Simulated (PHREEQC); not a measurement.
PHREEQC input (ion-association model, phreeqc.dat):

```
SOLUTION 1
  temp 65
  units mol/kgw
  pH 7 charge
  Cl 0.002866
  S(6) 0.00039
  Cu(2) 0.000423
END
```

Output (species under 1e-12 mol/kgw left out):

```
Initial solution 1.

-----------------------------Solution composition------------------------------

	Elements           Molality       Moles

	Cl                2.866e-03   2.866e-03
	Cu(2)             4.230e-04   4.230e-04
	S(6)              3.900e-04   3.900e-04

----------------------------Description of solution----------------------------

                                       pH  =   2.603      Charge balance
                                       pe  =   4.000
    Specific Conductance (µS/cm,  65°C)  = 2415
                        Density (g/cm³)  =   0.98066
                               Volume (L)  =   1.01989
                        Activity of water  =   1.000
                 Ionic strength (mol/kgw)  =   4.118e-03
                       Mass of water (kg)  =   1.000e+00
                 Total alkalinity (eq/kg)  =  -2.800e-03
                       Temperature (°C)  =  65.00
                  Electrical balance (eq)  =   2.701e-16
 Percent error, 100*(Cat-|An|)/(Cat+|An|)  =   0.00
                               Iterations  =  10
                                  Total H  = 1.110152e+02
                                  Total O  = 5.550778e+01

----------------------------Distribution of species----------------------------

                                               Log       Log       Log    mole V
   Species          Molality    Activity  Molality  Activity     Gamma  cm³/mol

   H+              2.671e-03   2.494e-03    -2.573    -2.603    -0.030      0.00
   OH-             5.435e-11   5.038e-11   -10.265   -10.298    -0.033     -4.03
   H2O             5.551e+01   9.999e-01     1.744    -0.000     0.000     18.37
Cl            2.866e-03
   Cl-             2.853e-03   2.646e-03    -2.545    -2.577    -0.033     17.97
   CuCl+           1.281e-05   1.188e-05    -4.893    -4.925    -0.033     -5.89
   CuCl2           2.469e-08   2.471e-08    -7.607    -7.607     0.000     60.47
Cu(2)         4.230e-04
   Cu+2            3.960e-04   2.966e-04    -3.402    -3.528    -0.125    -27.50
   CuSO4           1.417e-05   1.418e-05    -4.849    -4.848     0.000     16.25
   CuCl+           1.281e-05   1.188e-05    -4.893    -4.925    -0.033     -5.89
   CuCl2           2.469e-08   2.471e-08    -7.607    -7.607     0.000     60.47
   CuOH+           1.282e-09   1.189e-09    -8.892    -8.925    -0.033     (0)
   Cu2(OH)2+2      2.771e-11   2.052e-11   -10.557   -10.688    -0.130     (0)
S(6)          3.900e-04
   SO4-2           2.465e-04   1.836e-04    -3.608    -3.736    -0.128     16.02
   HSO4-           1.293e-04   1.200e-04    -3.888    -3.921    -0.033     41.44
   CuSO4           1.417e-05   1.418e-05    -4.849    -4.848     0.000     16.25

------------------------------Saturation indices-------------------------------

  Phase               SI** log IAP   log K(338 K,   1 atm)

  H2(g)           -13.37    -16.51   -3.14  H2
  H2O(g)           -0.61     -0.00    0.61  H2O
  O2(g)           -44.90    -47.98   -3.08  O2

**For a gas, SI = log10(fugacity). Fugacity = pressure * phi / 1 atm.
  For ideal gases, phi = 1.
```

This is a speciation only: nothing precipitates in the calculation. Away from 25 °C the constants follow the database's enthalpies or fits; those with neither stay at their 25 °C values. Rows of some solids may be left out of the saturation table. The pe isn't typed and stays at its default of 4, so the indices of metals, sulfur and redox gases mean little. Solids whose constants lack an enthalpy keep their 25 °C log K in the table.
